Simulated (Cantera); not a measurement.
# Dilute partial oxidation

An isothermal, constant-pressure homogeneous reactor starts with 2.37 % C2H6, 3.03 % O2, 94.6 % N2, equivalence ratio 2.7, at 1398 K and 990000 Pa.

Detailed kinetics in Cantera: GRI-Mech 3.0 (53 species, 325 reactions). The temperature is held fixed by assumption; the heat of reaction is taken as removed at once.

| t (s) | x C2H6 | x O2 | x NO | x CH4 | x CO2 | x CH3 |
|---|---|---|---|---|---|---|
| 0.000100 | 0.00537 | 0.0203 | 1.32e-9 | 0.00147 | 0.000136 | 0.000157 |
| 0.000203 | 0.000600 | 0.00807 | 7.72e-9 | 0.00351 | 0.000788 | 0.000101 |
| 0.000412 | 0.000244 | 0.00370 | 7.62e-9 | 0.00440 | 0.00123 | 4.88e-5 |
| 0.000835 | 0.000135 | 0.00190 | 6.09e-9 | 0.00490 | 0.00149 | 2.61e-5 |
| 0.00169 | 7.64e-5 | 0.00100 | 4.87e-9 | 0.00521 | 0.00168 | 1.47e-5 |
| 0.00344 | 4.24e-5 | 0.000524 | 4.07e-9 | 0.00542 | 0.00183 | 8.47e-6 |
| 0.00697 | 2.31e-5 | 0.000263 | 3.55e-9 | 0.00555 | 0.00195 | 4.96e-6 |
| 0.0141 | 1.25e-5 | 0.000123 | 3.16e-9 | 0.00562 | 0.00206 | 2.95e-6 |
| 0.0287 | 6.94e-6 | 5.01e-5 | 2.75e-9 | 0.00566 | 0.00217 | 1.86e-6 |
| 0.0582 | 4.53e-6 | 1.52e-5 | 2.23e-9 | 0.00569 | 0.00231 | 1.35e-6 |
| 0.118 | 3.77e-6 | 2.22e-6 | 1.55e-9 | 0.00572 | 0.00251 | 1.18e-6 |
| 0.240 | 3.68e-6 | 5.75e-8 | 7.78e-10 | 0.00576 | 0.00286 | 1.16e-6 |
| 0.486 | 3.75e-6 | 3.56e-11 | 1.94e-10 | 0.00584 | 0.00349 | 1.16e-6 |
| 0.986 | 3.86e-6 | <1e-12 | 1.56e-11 | 0.00602 | 0.00451 | 1.18e-6 |
| 2.00 | 4.00e-6 | <1e-12 | 5.25e-12 | 0.00635 | 0.00582 | 1.21e-6 |
x: mole fraction; the columns are a selection and need not sum to one.

Equilibrium at this temperature and pressure: C2H6 <1e-12, O2 <1e-12, NO 3.81e-11, CH4 1.32e-6, CO2 0.00311, CH3 1.67e-10 (gas phase only).
